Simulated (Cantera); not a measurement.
Reactions in the system Cr-H-N-O

Standard-state values (1 bar) from the NASA 1993 polynomials, evaluated with Cantera. Values are per mole of reaction as written; species without (g) are pure solids or liquids, kept so even where they would boil at 1 bar.

CrN + 2 H₂O₂(g) → NO₂(g) + 2 H₂O(g) + Cr

```csv
T (K),ΔH° (kJ),ΔS° (J/K),ΔG° (kJ),log10 K
350,-60.0,133.9,-106.8,15.94
500,-61.2,131.0,-126.7,13.23
650,-62.7,128.4,-146.1,11.74
800,-64.4,126.1,-165.2,10.79
950,-66.0,124.2,-184.0,10.12
1100,-67.6,122.7,-202.5,9.62
1250,-68.8,121.6,-220.8,9.23
1400,-69.7,120.9,-239.0,8.92
1550,-70.2,120.6,-257.1,8.66
1700,-70.3,120.5,-275.2,8.46
1850,-70.1,120.7,-293.3,8.28
```
